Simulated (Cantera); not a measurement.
A perfectly stirred reactor is fed with 5.00 % C2H4, 20.0 % O2, 75.0 % N2, equivalence ratio 0.75, at 2100 Torr; it is adiabatic with a 750 K inlet, and is followed from long to short residence time, starting on the burning branch (τ in s: 0.025, 0.012, 0.0053, 0.0024, 0.0011, 0.00051, 0.00023, 0.00011, 4.9e-05, 2.2e-05).

Model: GRI-Mech 3.0 (53 species, 325 reactions), integrated in Cantera. GRI-Mech 3.0 was tuned for natural gas; its chemistry of ethylene as a main component is partial and can be far from experiment.

One state of this run: T (K) = 2372; x C2H4 = 4.79e-6; x O2 = 0.0507; x CH2O = 5.66e-7; x CH2 = 2.11e-7; x CH4 = 1.01e-7; x CH2CO = 1.60e-6. x: mole fraction; the columns are a selection and need not sum to one.

Question: Which value of τ (s) does it belong to?
A. 0.00051
B. 0.00023
C. 0.0024
D. 0.0053

Answer: D, 0.0053
